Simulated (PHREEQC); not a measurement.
PHREEQC input (ion-association model, wateq4f.dat):

```
SOLUTION 1
  temp 25
  units mmol/kgw
  pH 3.15
  pe 10.4
  Na 8.22
  K 0.0778
  Ca 7.68
  Mg 1.26
  Cl 7.52 charge
  S(6) 10.5
  Pb 0.0228
  Mn(2) 0.0029
END
```

Output (species under 1e-12 mol/kgw left out):

```
Initial solution 1.

-----------------------------Solution composition------------------------------

	Elements           Molality       Moles

	Ca                7.680e-03   7.680e-03
	Cl                6.366e-03   6.366e-03  Charge balance
	K                 7.780e-05   7.780e-05
	Mg                1.260e-03   1.260e-03
	Mn(2)             2.900e-06   2.900e-06
	Na                8.220e-03   8.220e-03
	Pb                2.280e-05   2.280e-05
	S(6)              1.050e-02   1.050e-02

----------------------------Description of solution----------------------------

                                       pH  =   3.150
                                       pe  =  10.400
                        Activity of water  =   0.999
                 Ionic strength (mol/kgw)  =   3.567e-02
                       Mass of water (kg)  =   1.000e+00
                 Total alkalinity (eq/kg)  =  -1.137e-03
                       Temperature (°C)  =  25.00
                  Electrical balance (eq)  =  -5.013e-16
 Percent error, 100*(Cat-|An|)/(Cat+|An|)  =  -0.00
                               Iterations  =   9
                                  Total H  = 1.110136e+02
                                  Total O  = 5.554822e+01

----------------------------Distribution of species----------------------------

                                               Log       Log       Log    mole V
   Species          Molality    Activity  Molality  Activity     Gamma  cm³/mol

   H+              8.162e-04   7.079e-04    -3.088    -3.150    -0.062      0.00
   OH-             1.696e-11   1.413e-11   -10.771   -10.850    -0.079     (0)
   H2O             5.551e+01   9.995e-01     1.744    -0.000     0.000     18.07
Ca            7.680e-03
   Ca+2            5.534e-03   2.850e-03    -2.257    -2.545    -0.288     (0)
   CaSO4           2.136e-03   2.153e-03    -2.670    -2.667     0.004     (0)
   CaHSO4+         1.063e-05   8.931e-06    -4.974    -5.049    -0.076     (0)
Cl            6.366e-03
   Cl-             6.365e-03   5.311e-03    -2.196    -2.275    -0.079     (0)
   PbCl+           1.287e-06   1.082e-06    -5.890    -5.966    -0.076     (0)
   MnCl+           2.856e-08   2.411e-08    -7.544    -7.618    -0.074     (0)
   PbCl2           9.031e-09   9.105e-09    -8.044    -8.041     0.004     (0)
   MnCl2           5.543e-11   5.589e-11   -10.256   -10.253     0.004     (0)
   PbCl3-          4.571e-11   3.841e-11   -10.340   -10.416    -0.076     (0)
K             7.780e-05
   K+              7.581e-05   6.326e-05    -4.120    -4.199    -0.079     (0)
   KSO4-           1.988e-06   1.683e-06    -5.702    -5.774    -0.072     (0)
Mg            1.260e-03
   Mg+2            8.619e-04   4.522e-04    -3.065    -3.345    -0.280     (0)
   MgSO4           3.981e-04   4.014e-04    -3.400    -3.396     0.004     (0)
   MgOH+           2.715e-12   2.318e-12   -11.566   -11.635    -0.069     (0)
Mn(2)         2.900e-06
   Mn+2            2.127e-06   1.114e-06    -5.672    -5.953    -0.281     (0)
   MnSO4           7.443e-07   7.504e-07    -6.128    -6.125     0.004     (0)
   MnCl+           2.856e-08   2.411e-08    -7.544    -7.618    -0.074     (0)
   MnCl2           5.543e-11   5.589e-11   -10.256   -10.253     0.004     (0)
Na            8.220e-03
   Na+             8.068e-03   6.796e-03    -2.093    -2.168    -0.075     (0)
   NaSO4-          1.523e-04   1.290e-04    -3.817    -3.889    -0.072     (0)
Pb            2.280e-05
   PbSO4           1.081e-05   1.090e-05    -4.966    -4.963     0.004     (0)
   Pb+2            1.026e-05   5.116e-06    -4.989    -5.291    -0.302     (0)
   PbCl+           1.287e-06   1.082e-06    -5.890    -5.966    -0.076     (0)
   Pb(SO4)2-2      4.344e-07   2.166e-07    -6.362    -6.664    -0.302     (0)
   PbCl2           9.031e-09   9.105e-09    -8.044    -8.041     0.004     (0)
   PbOH+           1.676e-10   1.408e-10    -9.776    -9.851    -0.076     (0)
   PbCl3-          4.571e-11   3.841e-11   -10.340   -10.416    -0.076     (0)
S(6)          1.050e-02
   SO4-2           7.479e-03   3.787e-03    -2.126    -2.422    -0.296     (0)
   CaSO4           2.136e-03   2.153e-03    -2.670    -2.667     0.004     (0)
   MgSO4           3.981e-04   4.014e-04    -3.400    -3.396     0.004     (0)
   HSO4-           3.100e-04   2.607e-04    -3.509    -3.584    -0.075     (0)
   NaSO4-          1.523e-04   1.290e-04    -3.817    -3.889    -0.072     (0)
   PbSO4           1.081e-05   1.090e-05    -4.966    -4.963     0.004     (0)
   CaHSO4+         1.063e-05   8.931e-06    -4.974    -5.049    -0.076     (0)
   KSO4-           1.988e-06   1.683e-06    -5.702    -5.774    -0.072     (0)
   MnSO4           7.443e-07   7.504e-07    -6.128    -6.125     0.004     (0)
   Pb(SO4)2-2      4.344e-07   2.166e-07    -6.362    -6.664    -0.302     (0)

------------------------------Saturation indices-------------------------------

  Phase               SI** log IAP   log K(298 K,   1 atm)

  Anglesite         0.08     -7.71   -7.79  PbSO4
  Birnessite      -16.15     27.45   43.60  MnO2
  Brucite         -13.89      2.95   16.84  Mg(OH)2
  Cotunnite        -5.07     -9.84   -4.77  PbCl2
  Epsomite         -3.63     -5.77   -2.14  MgSO4:7H2O
  Gypsum           -0.39     -4.97   -4.58  CaSO4:2H2O
  H2(g)           -27.10    -30.25   -3.15  H2
  H2O(g)           -1.51     -0.00    1.51  H2O
  Halite           -6.02     -4.44    1.58  NaCl
  Hausmannite     -32.89     28.14   61.03  Mn3O4
  Larnakite        -6.42     -6.70   -0.28  PbO:PbSO4
  Litharge        -11.71      1.01   12.72  PbO
  Manganite       -11.44     13.90   25.34  MnOOH
  Massicot        -11.90      1.01   12.91  PbO
  Minium          -43.56     30.13   73.69  Pb3O4
  Mirabilite       -5.65     -6.76   -1.11  Na2SO4:10H2O
  MnCl2:4H2O      -13.21    -10.50    2.71  MnCl2:4H2O
  MnSO4           -11.04     -8.37    2.67  MnSO4
  Nsutite         -15.12     27.45   42.56  MnO2
  O2(g)           -28.99    -31.88   -2.89  O2
  Pb(OH)2          -7.14      1.01    8.15  Pb(OH)2
  Pb2O(OH)2       -24.18      2.02   26.20  PbO:Pb(OH)2
  Pb2O3           -31.92     29.12   61.04  Pb2O3
  Pb3O2SO4        -16.10     -5.70   10.40  PbSO4:2PbO
  Pb4(OH)6SO4     -25.79     -4.69   21.10  Pb4(OH)6SO4
  Pb4O3SO4        -26.79     -4.69   22.10  PbSO4:3PbO
  PbMetal         -30.36    -26.09    4.27  Pb
  PbO:0.3H2O      -11.97      1.01   12.98  PbO:0.33H2O
  Plattnerite     -21.19     28.11   49.30  PbO2
  Portlandite     -19.05      3.75   22.80  Ca(OH)2
  Pyrochroite     -14.85      0.35   15.20  Mn(OH)2
  Pyrolusite      -13.93     27.45   41.38  MnO2
  Thenardite       -6.58     -6.76   -0.18  Na2SO4

**For a gas, SI = log10(fugacity). Fugacity = pressure * phi / 1 atm.
  For ideal gases, phi = 1.
```

No solid was allowed to form. The solution is supersaturated, for example in Anglesite, so a real one may precipitate; this is no full list. Complexes and solids missing from the database can't appear. Rows of some solids may be left out of the saturation table.
